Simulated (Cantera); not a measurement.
An adiabatic, constant-pressure homogeneous reactor starts with C₂H₄ : O₂ : N₂ = 1 : 3 : 11.3 (molar parts), equivalence ratio 1.0, at 1200 K and 3750 Torr. Integrator tolerance rtol = 1e-08.

Detailed kinetics in Cantera: GRI-Mech 3.0 (53 species, 325 reactions). GRI-Mech 3.0 was tuned for natural gas; its chemistry of ethylene as a main component is partial and can be far from experiment.

What does this change do: 0.14 parts H2 added?


| quantity | before | after |
|---|---|---|
| time of steepest temperature rise | 0.747 ms | 0.298 ms |
| temperature at 0.600 s | 2816 K | 2826 K |
| equilibrium temperature | 2816 K | 2826 K |
| x(C₂H₄) at 0.600 s | <1e-12 (gas-phase equilibrium <1e-12) | <1e-12 (gas-phase equilibrium <1e-12) |
| x(O₂) at 0.600 s | 0.0175 (gas-phase equilibrium 0.0175) | 0.0155 (gas-phase equilibrium 0.0155) |
| x(O) at 0.600 s | 0.00344 (gas-phase equilibrium 0.00344) | 0.00336 (gas-phase equilibrium 0.00336) |
| x(C₂H₆) at 0.600 s | <1e-12 (gas-phase equilibrium <1e-12) | <1e-12 (gas-phase equilibrium <1e-12) |
| x(CH₄) at 0.600 s | <1e-12 (gas-phase equilibrium <1e-12) | <1e-12 (gas-phase equilibrium <1e-12) |
| x(NO) at 0.600 s | 0.0103 (gas-phase equilibrium 0.0103) | 0.00981 (gas-phase equilibrium 0.00981) |
